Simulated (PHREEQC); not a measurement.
Predominance of Fe at 40 °C: total Fe 0.002 mol/kgw, in an inert sodium salt; pH is set by adding NaOH or an inert acid, and the ionic strength runs from 0.017 to 0.46 mol/kgw over the map. No CO2 enters from the air. The second axis is pe, inside the stability field of water, with full redox equilibrium. Solids allowed: Goethite, Magnetite. Others were left out.  Each point names the form that holds most of the Fe.

All values are PHREEQC results (ion-association model, wateq4f.dat), not measurements.

**Question.** Which form predominates at each of these points? (1) pH 8, pe -4 (Eh -0.25 V); (2) pH 7, pe 9.5 (Eh 0.59 V); (3) pH 2, pe 5 (Eh 0.31 V); (4) pH 13, pe -1 (Eh -0.06 V); (5) pH 1, pe 6.5 (Eh 0.40 V); (6) pH 12, pe -10 (Eh -0.62 V).

**Answer.** (1) Magnetite (solid); (2) Goethite (solid); (3) Fe+2; (4) Goethite (solid); (5) Fe+2; (6) Magnetite (solid).

Phases and species missing from the database can't appear, and slow reactions may keep a real system off this map. Constants without temperature data keep their 25 °C values here. Solid Fe(OH)2 and iron metal are not in the database.
